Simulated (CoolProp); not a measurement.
A single-stage vapour-compression cycle with the fluid: evaporating at 258.15 K (dew point), condensing at 288.15 K (bubble point), superheat 2 K, subcooling 5 K, compressor efficiency 0.6, no pressure losses. The same conditions are run with several fluids, on thermodynamics alone (safety and materials aside).

Computed with CoolProp (reference Helmholtz-energy equation of state of each fluid (CF3OCH3 (HFE-143m): Akasaka 2012; R245ca: Zhou 2016; n-perfluoropentane: Gao 2022; R1123: Akasaka 2020; R124: de Vries 1995; R404A: Lemmon 2003)). Blends and air are pseudo-pure fits.

```csv
fluid,cooling COP,pressure ratio,discharge temperature (K),refrigerating effect (kJ/kg),volumetric capacity (kJ/m³)
CF3OCH3 (HFE-143m),4.70,2.92,306.9,176,1260
R245ca,4.80,4.26,308.4,195,192
n-perfluoropentane,4.55,4.13,288.2,79.2,150
R1123,4.43,2.42,311.4,153,4540
R124,4.74,3.12,305.8,142,828
R404A,4.45,2.65,306.8,146,2650
```

The compression ends wet for: n-perfluoropentane.
